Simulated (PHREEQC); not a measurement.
TMAH is added in steps, without added water, to 1 kg of water holding 0.0027 mol NaH2PO4 and 0.065 mol HCl, at 25 °C. O2 is buffered at 0.21 atm. CO2 from the air is kept out. The run lets Halite precipitate or redissolve, and no other solid.

Base run: PHREEQC, ion-association model, wateq4f.dat. Each further column changes one thing. The table gives HPO4-2 (mol/kgw).

| TMAH added (mol) | base | Davies equation for every ion | metal-ligand complexes left out | database phreeqc.dat | all activity coefficients set to 1 |
|---|---|---|---|---|---|
| 0 | 8.32e-10 | 9.20e-10 | 8.32e-10 | 8.32e-10 | 2.66e-10 |
| 0.009 | 1.11e-9 | ? | 1.11e-9 | 1.11e-9 | ? |
| 0.021 | 1.75e-9 | 1.93e-9 | 1.75e-9 | 1.75e-9 | 5.71e-10 |
| 0.03 | 2.68e-9 | ? | 2.68e-9 | 2.68e-9 | 8.90e-10 |
| 0.042 | 5.75e-9 | 6.29e-9 | 5.75e-9 | 5.75e-9 | 1.98e-9 |
| 0.051 | 1.35e-8 | 1.46e-8 | 1.35e-8 | 1.35e-8 | 4.92e-9 |
| 0.063 | 2.01e-7 | ? | 2.01e-7 | 2.01e-7 | 9.08e-8 |
| 0.072 | 0.00194 | 0.00192 | 0.00195 | 0.00188 | 0.00228 |

Question: Some entries are withheld; supply them.

Answer: 
- 0.009, Davies equation for every ion: 1.22e-9
- 0.009, all activity coefficients set to 1: 3.56e-10
- 0.03, Davies equation for every ion: 2.95e-9
- 0.063, Davies equation for every ion: 2.12e-7

(CH3)4N+ isn't in the database: it is added as a free cation with an ion size of 4 Å. H3PO4, which wateq4f.dat lacks, is added to it with the constant of phreeqc.dat. phreeqc.dat and wateq4f.dat share most of their constants, so their agreement is no independent check.
